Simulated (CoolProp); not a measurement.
Saturation properties of CF3OCH3 (HFE-143m).

Model: reference Helmholtz-energy equation of state, Akasaka 2012, in CoolProp.

| T (K) | p (MPa) | liquid density (kg/m³) | vapour density (kg/m³) | enthalpy of vaporisation (kJ/kg) |
|---|---|---|---|---|
| 264.9 | [?] | 1194 | 9.305 | 203.9 |
| 270.8 | [?] | 1177 | 11.48 | [?] |
| 276.7 | 0.2906 | 1159 | 14.03 | 195.3 |
| 282.5 | 0.3534 | 1142 | 16.97 | 190.9 |
| 288.4 | 0.4273 | 1124 | 20.45 | 186.1 |
| 294.2 | [?] | 1105 | 24.41 | 181.3 |
| 300.1 | 0.6078 | 1085 | 29.06 | 176.2 |
| 306 | 0.7180 | 1065 | 34.44 | 170.8 |
| 311.8 | 0.8403 | 1044 | 40.53 | 165.2 |
| 317.7 | 0.9800 | 1022 | 47.68 | 159.2 |
| 323.6 | 1.136 | 998.6 | 55.95 | 152.8 |
| 329.4 | 1.308 | 974.2 | 65.37 | 146.1 |

Question: Fill in the missing entries.

Answer: 
- 264.9, p (MPa): 0.1895
- 270.8, p (MPa): 0.2359
- 270.8, enthalpy of vaporisation (kJ/kg): 199.7
- 294.2, p (MPa): 0.5108

It boils at 249.6 K under 1 atm.
